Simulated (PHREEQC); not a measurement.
Solution (67 °C): 0.0011 mol/kgw BaCl2, 0.0058 mol/kgw CO2 and 8.1e-05 mol/kgw MgSO4. Closed to the air; pH follows from the charge balance.

All values are PHREEQC results (ion-association model, wateq4f.dat), not measurements.

This is a speciation only: nothing precipitates in the calculation.

Problem. Order these S species by the share of S that they hold, largest first: BaSO4, MgSO4, SO4-2, HSO4-.

Solution. SO4-2 (74 %), BaSO4 (23 %), MgSO4 (2.0 %), HSO4- (0.90 %)

The pH is 4.27 and the ionic strength 0.00360 mol/kgw. Examples of supersaturated solids here: Barite. Others may be too. At this temperature some constants are extrapolated from 25 °C, and those without enthalpy data are left unchanged.
